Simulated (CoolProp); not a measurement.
R1234ze(E) at 284.95 K and 0.838 MPa flows at 6.6 m/s in a round tube of 10 mm bore and 15 µm roughness, fully developed (64/Re and Nu = 3.66 if laminar; Colebrook and Gnielinski if turbulent). Each further row changes one setting.

Values from CoolProp's reference Helmholtz-energy equation of state, Thol 2016.

| case | Reynolds number | Darcy friction factor | pressure drop (Pa/m) | heat-transfer coefficient (W/(m² K)) | mass flow (kg/h) |
|---|---|---|---|---|---|
| as stated | 357000 | 0.0224 | 58800 | 15200 | 2250 |
| velocity 13.2 m/s | 714000 | 0.0220 | 232000 | 30200 | 4500 |
| diameter 20 mm | 714000 | 0.0189 | 24800 | 13400 | 9010 |

Viscosity comes from a separate model (Bell 2016), an estimate that may be off by 10 % or more. Thermal conductivity comes from a separate model (Perkins 2011).
